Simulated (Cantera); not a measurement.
Cantera with NASA thermochemical tables; ideal gases at 1 bar, condensed phases pure. Values are per mole of reaction as written; species without (g) are pure solids or liquids, kept so even where they would boil at 1 bar.

N(g) + 4 H(g) + CsCl = Cs(g) + NH4Cl, with ΔH° = -1140.0 kJ and ΔS° = -443.1 J/K at 300 K.

Question: How far is the shortcut ΔG° ≈ ΔH°(300 K) − T·ΔS°(300 K) from the full temperature-dependent value at 598, 648, 698, 748 K?

Answer: 
```tsv
T (K)	shortcut (kJ)	full (kJ)	difference (kJ)	difference in log10 K
598	-875.0	-871.5	-3.5	0.31
648	-852.9	-848.2	-4.6	0.37
698	-830.7	-824.8	-5.9	0.44
748	-808.5	-801.3	-7.2	0.51
```
The shortcut ignores the heat-capacity change of the reaction.
